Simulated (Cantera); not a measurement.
Input (Python, Cantera) and output of one run.

```python
import numpy as np
import cantera as ct

gas_names = """
    F SF6 Mg
""".split()
cond_names = """
    MgS(s)
""".split()


def load(file, names, dense=False):
    # The tables refer to 1 bar. Condensed volumes are neglected.
    table = {s.name: s for s in ct.Species.list_from_file(file)}
    out = []
    for n in names:
        d = dict(table[n].input_data)
        d["thermo"] = dict(d["thermo"], **{"reference-pressure": 1e5})
        if dense:
            d["equation-of-state"] = {"model": "constant-volume", "density": "1e6 g/cm^3"}
        out.append(ct.Species.from_dict(d))
    return out


species = {s.name: s for s in load("nasa_gas.yaml", gas_names) + load("nasa_condensed.yaml", cond_names)}
# Each term lists the table entries of one substance; the one whose range holds T is used.
reactions = {
    '6 F(g) + MgS = SF6(g) + Mg(g)':
        [(-6, ['F']), (-1, ['MgS(s)']), (1, ['SF6']), (1, ['Mg'])],
}


def pick(names, T):
    return next(species[n] for n in names if species[n].thermo.min_temp <= T <= species[n].thermo.max_temp)


results = []
for label, terms in reactions.items():
    print(label)
    print("     T/K   dH/kJ  dS/(J/K)   dG/kJ   log10 K")
    for T in [1723, 1748, 1773, 1798, 1823, 1848, 1873, 1898]:
        used = [(nu, pick(names, T)) for nu, names in terms]
        dH = sum(nu * s.thermo.h(T) for nu, s in used) / 1e6
        dS = sum(nu * s.thermo.s(T) for nu, s in used) / 1e3
        dG = dH - T * dS / 1e3
        logK = -dG * 1e6 / (ct.gas_constant * T * np.log(10))
        results.append((label, T, dH, dS, dG, logK, [s.name for _, s in used]))
        print(f"{T:8g} {dH:8.1f} {dS:8.1f} {dG:8.1f} {logK:8.2f}")
```

Output:

```
6 F(g) + MgS = SF6(g) + Mg(g)
     T/K   dH/kJ  dS/(J/K)   dG/kJ   log10 K
    1723  -1226.9   -604.1   -186.0     5.64
    1748  -1227.0   -604.2   -170.9     5.11
    1773  -1227.1   -604.3   -155.8     4.59
    1798  -1227.3   -604.3   -140.7     4.09
    1823  -1227.4   -604.4   -125.5     3.60
    1848  -1227.5   -604.5   -110.4     3.12
    1873  -1227.6   -604.5    -95.3     2.66
    1898  -1227.7   -604.6    -80.2     2.21
```

Standard-state values (1 bar) from the NASA 1993 polynomials, evaluated with Cantera. Condensed species are held in their standard states even where they would react or evaporate.
